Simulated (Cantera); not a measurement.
Charge: 1 mol CHF₃, 0.21 mol HCl, 11 mol H₂, held at 2025 °C and 1800 Pa.

Method: chemical equilibrium by Gibbs-energy minimisation in Cantera with the NASA 1993 tables (ideal gas, pure condensed phases). Candidate condensed phases: C, C₆H₆, C₇H₈, C₈H₁₈; 118 gas species. Rates play no part.

Base state: H₂ 0.702, HF 0.220, H 0.0598, HCl 0.0145, C₂H₂ (acetylene) 0.00300, Cl 0.000892, F 2.22e-5, C₂H 1.15e-5 (mole fractions); condensed: C(graphite).

Problem. What changes in the equilibrium state with this change: H₂ from 11 to 2.1 mol?

Solution. 
```json
[
 {"species": "HF", "before": "0.220", "after": "0.682"},
 {"species": "H₂", "before": "0.702", "after": "0.234"},
 {"species": "HCl", "before": "0.0145", "after": "0.0432"},
 {"species": "H", "before": "0.0598", "after": "0.0346"},
 {"species": "F", "before": "2.22e-5", "after": "0.000119"},
 {"species": "Cl", "before": "0.000892", "after": "0.00459"},
 {"species": "C₂H₂ (acetylene)", "before": "0.00300", "after": "0.00100"},
 {"species": "C₂H", "before": "1.15e-5", "after": "6.66e-6"},
 {"species": "C(graphite), mol", "before": "0.917", "after": "0.991"}
]
```
